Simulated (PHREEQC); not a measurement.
Dissolve 9.2 mmol/kgw HF, 90 mmol/kgw (CH3)4NF and 1.1 mmol/kgw (NH4)2SiF6 at 50 °C. Closed to the air; pH follows from the charge balance.

All values are PHREEQC results (ion-association model, phreeqc.dat), not measurements.

Give the saturation index SI = log(IAP/K) of Quartz (SiO2), SiO2(a) (SiO2), before anything precipitates. Which could form?

Quartz -4.46; SiO2(a) -5.58. All of them are undersaturated. (pH 4.37.)

(CH3)4N+ isn't in the database: it is added as a free cation with an ion size of 4 Å. Away from 25 °C the constants follow the database's enthalpies or fits; those with neither stay at their 25 °C values. SiF6-2 is the database's only silicon fluoride.

A positive SI says that a solid can form, not how fast.
